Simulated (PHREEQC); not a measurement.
PHREEQC input (Pitzer model, pitzer.dat):

```
SOLUTION 1
  temp 2.4
  units mmol/kgw
  pH 7 charge
  Na 8.9
  C(4) 0.059
END
```

Output:

```
Initial solution 1.

-----------------------------Solution composition------------------------------

	Elements           Molality       Moles

	C(4)              5.900e-05   5.900e-05
	Na                8.900e-03   8.900e-03

----------------------------Description of solution----------------------------

                                       pH  =  12.739      Charge balance
                                       pe  =   4.000
    Specific Conductance (µS/cm,   2°C)  = 1106
                        Density (g/cm³)  =   1.00039
                               Volume (L)  =   0.99997
                        Activity of water  =   1.000
                 Ionic strength (mol/kgw)  =   8.959e-03
                       Mass of water (kg)  =   1.000e+00
                 Total alkalinity (eq/kg)  =   8.900e-03
                       Total CO2 (mol/kg)  =   5.900e-05
                       Temperature (°C)  =   2.40
                  Electrical balance (eq)  =   1.736e-15
 Percent error, 100*(Cat-|An|)/(Cat+|An|)  =   0.00
                               Iterations  =  14
                         Gamma iterations  =   2
                      Osmotic coefficient  =   0.97003
                         Density of water  =   0.99995
                                  Total H  = 1.110212e+02
                                  Total O  = 5.551518e+01

----------------------------Distribution of species----------------------------

                                                    MacInnes  MacInnes
                                MacInnes       Log       Log       Log    mole V
   Species          Molality    Activity  Molality  Activity     Gamma  cm³/mol

   OH-             8.782e-03   7.983e-03    -2.056    -2.098    -0.041     -5.78
   H+              2.013e-13   1.823e-13   -12.696   -12.739    -0.043      0.00
   H2O             5.551e+01   9.997e-01     1.744    -0.000     0.000     18.02
C(4)          5.900e-05
   CO3-2           5.871e-05   3.950e-05    -4.231    -4.403    -0.172     -8.06
   HCO3-           2.942e-07   2.883e-07    -6.531    -6.540    -0.009     21.97
   CO2             1.808e-13   1.811e-13   -12.743   -12.742     0.001     33.21
Na            8.900e-03
   Na+             8.900e-03   8.099e-03    -2.051    -2.092    -0.041     -3.15

------------------------------Saturation indices-------------------------------

  Phase               SI** log IAP   log K(275 K,   1 atm)

  CO2(g)          -11.59    -12.74   -1.15  CO2
  H2O(g)           -2.14     -0.00    2.14  H2O
  Nahcolite        -8.49    -19.23  -10.74  NaHCO3
  Natron           -7.76     -8.59   -0.82  Na2CO3:10H2O
  Trona           -16.44    -27.82  -11.38  Na3H(CO3)2:2H2O

**For a gas, SI = log10(fugacity). Fugacity = pressure * phi / 1 atm.
  For ideal gases, phi = 1.
```

No solid was allowed to form. Away from 25 °C the constants follow the database's enthalpies or fits; those with neither stay at their 25 °C values. Rows of some solids may be left out of the saturation table. The pe isn't typed and stays at its default of 4, so the indices of metals, sulfur and redox gases mean little. Solids whose constants lack an enthalpy keep their 25 °C log K in the table.
